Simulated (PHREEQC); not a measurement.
Arsenic or selenium liquor: an equilibrium model

A solution holds 0.026 mol/kgw Na2HAsO4, 0.39 mol/kgw H2SO4 and 0.00012 mol/kgw CuSO4, at 25 °C. It is in equilibrium with CO2 at log p = -3.4 (atm). Otherwise closed; pH follows from the charge balance.

Model: ion-association model, wateq4f.dat, run in PHREEQC.

The pH is 0.54. The ionic strength is 0.469 mol/kgw. The activity of water is 0.986 and the total alkalinity is -754 meq/kg.

| species | molality | activity | log γ |
|---|---|---|---|
| H+ | 0.380 | 0.291 | -0.115 |
| HSO4- | 0.349 | 0.234 | -0.174 |
| Na+ | 0.0499 | 0.0354 | -0.149 |
| SO4-2 | 0.0392 | 0.00826 | -0.676 |
| H3AsO4 | 0.0253 | 0.0282 | 0.047 |
| NaSO4- | 0.00211 | 0.00147 | -0.158 |
| H2AsO4- | 0.000664 | 0.000486 | -0.136 |

No solid was allowed to form. Complexes and solids missing from the database can't appear. The database has no arsenate complexes of Cu.
